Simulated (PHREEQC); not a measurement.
Part of a PHREEQC output (ion-association model, phreeqc.dat) (species under 1e-09 mol/kgw left out):

```
Initial solution 1.

-----------------------------Solution composition------------------------------

	Elements           Molality       Moles

	F                 6.600e-04   6.600e-04
	Na                1.500e-04   1.500e-04
	S(6)              4.700e-06   4.700e-06

----------------------------Description of solution----------------------------

                                       pH  =   3.513      Charge balance
                                       pe  =   4.000
    Specific Conductance (µS/cm,  25°C)  = 140
                        Density (g/cm³)  =   0.99706
                               Volume (L)  =   1.00297
                        Activity of water  =   1.000
                 Ionic strength (mol/kgw)  =   4.691e-04
                       Mass of water (kg)  =   1.000e+00
                 Total alkalinity (eq/kg)  =  -5.194e-04
                       Temperature (°C)  =  25.00
                  Electrical balance (eq)  =   5.201e-13
 Percent error, 100*(Cat-|An|)/(Cat+|An|)  =   0.00
                               Iterations  =   7
                                  Total H  = 1.110130e+02
                                  Total O  = 5.550624e+01

----------------------------Distribution of species----------------------------

                                               Log       Log       Log    mole V
   Species          Molality    Activity  Molality  Activity     Gamma  cm³/mol

   H+              3.146e-04   3.071e-04    -3.502    -3.513    -0.010      0.00
   H2O             5.551e+01   1.000e+00     1.744    -0.000     0.000     18.07
F             6.600e-04
   F-              4.549e-04   4.437e-04    -3.342    -3.353    -0.011     -1.32
   HF              2.044e-04   2.044e-04    -3.690    -3.690     0.000     12.50
   HF2-            3.567e-07   3.480e-07    -6.448    -6.458    -0.011     22.05
   NaF             3.736e-08   3.736e-08    -7.428    -7.428     0.000      7.26
Na            1.500e-04
   Na+             1.500e-04   1.463e-04    -3.824    -3.835    -0.011     -1.49
   NaF             3.736e-08   3.736e-08    -7.428    -7.428     0.000      7.26
   NaSO4-          3.113e-09   3.038e-09    -8.507    -8.517    -0.011     13.65
S(6)          4.700e-06
   SO4-2           4.570e-06   4.142e-06    -5.340    -5.383    -0.043     14.47
   HSO4-           1.268e-07   1.237e-07    -6.897    -6.908    -0.011     40.27
   NaSO4-          3.113e-09   3.038e-09    -8.507    -8.517    -0.011     13.65

------------------------------Saturation indices-------------------------------

  Phase               SI** log IAP   log K(298 K,   1 atm)

  H2(g)           -15.07    -18.18   -3.10  H2
  H2O(g)           -1.50     -0.00    1.50  H2O
  O2(g)           -53.14    -56.03   -2.89  O2

**For a gas, SI = log10(fugacity). Fugacity = pressure * phi / 1 atm.
  For ideal gases, phi = 1.
```

Problem. What share of the S does its main species hold, and what mean charge does dissolved S carry?

Solution. SO4-2 holds 97 % of the S; over all its species the charge per S is -1.97.

No solid was allowed to form. Rows of some solids may be left out of the saturation table. The pe isn't typed and stays at its default of 4, so the indices of metals, sulfur and redox gases mean little.
